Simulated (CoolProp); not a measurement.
A single-stage vapour-compression cycle with the fluid: evaporating at 290.15 K (dew point), condensing at 342.15 K (bubble point), superheat 2 K, subcooling 5 K, compressor efficiency 0.8, no pressure losses. The same conditions are run with several fluids, on thermodynamics alone (safety and materials aside).

Values from CoolProp's reference Helmholtz-energy equation of state of each fluid (R11: Jacobsen 1992; 1-butene: Lemmon 2005; cyclopropane: Polt 1992; R134a: Tillner-Roth 1994; n-perfluorobutane: Gao 2022; n-perfluoropentane: Gao 2022). The equations of Platzer and Polt are older, rougher fits.

```csv
fluid,cooling COP,pressure ratio,discharge temperature (K),refrigerating effect (kJ/kg),volumetric capacity (kJ/m³)
R11,3.87,5.01,360.1,143,660
1-butene,3.60,4.06,349.1,259,1490
cyclopropane,3.59,3.50,365.9,305,3440
R134a,3.25,3.98,354.3,116,2910
n-perfluorobutane,2.49,4.37,342.2,37.4,816
n-perfluoropentane,2.84,5.65,342.2,45.0,350
```

The compression ends wet for: n-perfluorobutane; n-perfluoropentane.
